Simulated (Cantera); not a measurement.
Input (Python, Cantera):

```python
import numpy as np
import cantera as ct

gas = ct.Solution("gri30.yaml")


def delay(T, t_max=10):
    gas.TPX = T, 3900000, {'C2H4': 1, 'O2': 3.61, 'N2': 15.9}
    reactor = ct.IdealGasConstPressureReactor(gas, clone=False)
    net = ct.ReactorNet([reactor])
    net.rtol, net.atol = 1e-8, 1e-16
    while net.time < t_max:
        t_old, T_old = net.time, reactor.T
        net.step()
        if reactor.T > T + 400:  # ignition: a rise of 400 K
            return t_old + (T + 400 - T_old) / (reactor.T - T_old) * (net.time - t_old)
    return np.nan


taus = []
for T in [1125, 1175, 1225, 1275, 1325, 1375, 1425, 1475]:
    taus.append(delay(T))
    print(f"T0 = {T:6g} K   tau = {taus[-1]:.4e} s")
```

Output:

```
T0 =   1125 K   tau = 3.9376e-03 s
T0 =   1175 K   tau = 1.6743e-03 s
T0 =   1225 K   tau = 6.6102e-04 s
T0 =   1275 K   tau = 2.5324e-04 s
T0 =   1325 K   tau = 9.8721e-05 s
T0 =   1375 K   tau = 4.0565e-05 s
T0 =   1425 K   tau = 1.7677e-05 s
T0 =   1475 K   tau = 8.1644e-06 s
```

Detailed kinetics in Cantera: GRI-Mech 3.0 (53 species, 325 reactions). GRI-Mech 3.0 was tuned for natural gas; its chemistry of ethylene as a main component is partial and can be far from experiment. The pressure lies above the range GRI-Mech 3.0 was tuned for (to about 10 atm).
